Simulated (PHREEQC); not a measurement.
0.02 g of hydrous ferric oxide (600 m²/g; 0.2 weak and 0.005 strong sites per Fe, Dzombak-Morel constants, diffuse double layer) in 1 kg of water with 0.01 mol/kgw of an inert sodium salt and 0.00069 mmol/kgw CdCl2, at 25 °C; the pH is set by adding NaOH or the inert anion's acid. Oxygen is held at 0.21 atm. The system is closed to CO2. Nothing may precipitate in this run.

Base run: PHREEQC, ion-association model, wateq4f.dat. Each further column changes one thing. The table gives surface potential ψ (mV).

```csv
pH,base,background salt from 0.01 to 0.001 mol/kgw,oxide from 0.02 to 0.1 g/kgw
4,185,___,185
4.67,164,184,164
6,110,___,110
6.67,78,83,78
7.33,44,46,43
8.67,-29,-31,-31
9.33,-65,___,___
10,-98,___,___
11.33,-153,-165,-154
12,-167,___,-168
```

Fill in the missing entries.


- 4, background salt from 0.01 to 0.001 mol/kgw: 210
- 6, background salt from 0.01 to 0.001 mol/kgw: 119
- 9.33, background salt from 0.01 to 0.001 mol/kgw: -68
- 9.33, oxide from 0.02 to 0.1 g/kgw: -66
- 10, background salt from 0.01 to 0.001 mol/kgw: -106
- 10, oxide from 0.02 to 0.1 g/kgw: -100
- 12, background salt from 0.01 to 0.001 mol/kgw: -175
